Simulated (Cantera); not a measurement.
Cantera run, input and output.

```python
import numpy as np
import cantera as ct

gas = ct.Solution("gri30.yaml")
gas.TPX = 1250, 1100000, {'C2H4': 1, 'O2': 1.76, 'N2': 6.64}
reactor = ct.IdealGasConstPressureReactor(gas, energy="on", clone=False)
net = ct.ReactorNet([reactor])
net.rtol, net.atol = 1e-08, 1e-16
show = ['C2H4', 'O2', 'H2O', 'NO', 'HCN', 'N2O', 'CO2']
times = np.geomspace(3e-06, 4, 15)

steps = ct.SolutionArray(gas, extra=["t"])
rows = []
print(f"{'t/s':>10s}{'T/K':>9s}{'P/Pa':>11s}" + "".join(f"{s:>11s}" for s in show))
for t in times:
    while net.time < t:
        t_next = net.step()
        steps.append(gas.state, t=t_next)
    rows.append([np.interp(t, steps.t, y) for y in (steps.T, steps.P, *steps(*show).X.T)])
    print(f"{t:10.3e}{rows[-1][0]:9.1f}{rows[-1][1]:11.4g}" + "".join(f"{x:11.3e}" for x in rows[-1][2:]))
rate = np.gradient(steps.T, steps.t)
print("integrator steps:", len(steps.t))
if steps.T.max() > steps.T[0] + 200:
    print(f"time of steepest temperature rise: {steps.t[rate.argmax()]:.4e} s")
gas.TPX = 1250, 1100000, {'C2H4': 1, 'O2': 1.76, 'N2': 6.64}
gas.equilibrate("HP")
print(f"equilibrium (HP): T = {gas.T:.1f} K  " + "  ".join(f"{s} {gas[s].X[0]:.3e}" for s in show))
```

Result:

```
       t/s      T/K       P/Pa       C2H4         O2        H2O         NO        HCN        N2O        CO2
 3.000e-06   1250.0    1.1e+06  1.064e-01  1.872e-01  2.099e-11  6.322e-22  6.702e-23  2.867e-15  1.587e-16
 8.215e-06   1250.0    1.1e+06  1.064e-01  1.872e-01  8.285e-11  2.395e-21  2.476e-22  8.089e-15  1.701e-15
 2.250e-05   1250.0    1.1e+06  1.064e-01  1.872e-01  4.060e-10  1.136e-20  1.135e-21  2.494e-14  2.059e-14
 6.160e-05   1250.0    1.1e+06  1.064e-01  1.872e-01  3.206e-09  8.725e-20  8.619e-21  1.178e-13  3.609e-13
 1.687e-04   1250.0    1.1e+06  1.064e-01  1.872e-01  1.173e-07  3.155e-18  3.081e-19  3.307e-12  2.395e-11
 4.620e-04   2789.3    1.1e+06  1.256e-16  8.083e-05  1.070e-01  4.976e-04  4.358e-07  9.605e-08  3.175e-02
 1.265e-03   2788.4    1.1e+06  1.277e-16  8.000e-05  1.069e-01  6.262e-04  5.372e-07  1.035e-07  3.171e-02
 3.464e-03   2788.4    1.1e+06  1.277e-16  7.999e-05  1.069e-01  6.291e-04  5.394e-07  1.037e-07  3.171e-02
 9.486e-03   2788.4    1.1e+06  1.277e-16  7.999e-05  1.069e-01  6.291e-04  5.394e-07  1.037e-07  3.171e-02
 2.598e-02   2788.4    1.1e+06  1.277e-16  7.999e-05  1.069e-01  6.291e-04  5.394e-07  1.037e-07  3.171e-02
 7.113e-02   2788.4    1.1e+06  1.277e-16  7.999e-05  1.069e-01  6.291e-04  5.394e-07  1.037e-07  3.171e-02
 1.948e-01   2788.4    1.1e+06  1.277e-16  7.999e-05  1.069e-01  6.291e-04  5.394e-07  1.037e-07  3.171e-02
 5.334e-01   2788.4    1.1e+06  1.277e-16  7.999e-05  1.069e-01  6.291e-04  5.394e-07  1.037e-07  3.171e-02
 1.461e+00   2788.4    1.1e+06  1.277e-16  7.999e-05  1.069e-01  6.291e-04  5.394e-07  1.037e-07  3.171e-02
 4.000e+00   2788.4    1.1e+06  1.277e-16  7.999e-05  1.069e-01  6.291e-04  5.394e-07  1.037e-07  3.171e-02
integrator steps: 1730
time of steepest temperature rise: 2.8527e-04 s
equilibrium (HP): T = 2788.4 K  C2H4 1.379e-16  O2 7.999e-05  H2O 1.069e-01  NO 6.291e-04  HCN 5.394e-07  N2O 1.037e-07  CO2 3.171e-02
```

Model: GRI-Mech 3.0 (53 species, 325 reactions), integrated in Cantera. GRI-Mech 3.0 was tuned for natural gas; its chemistry of ethylene as a main component is partial and can be far from experiment.
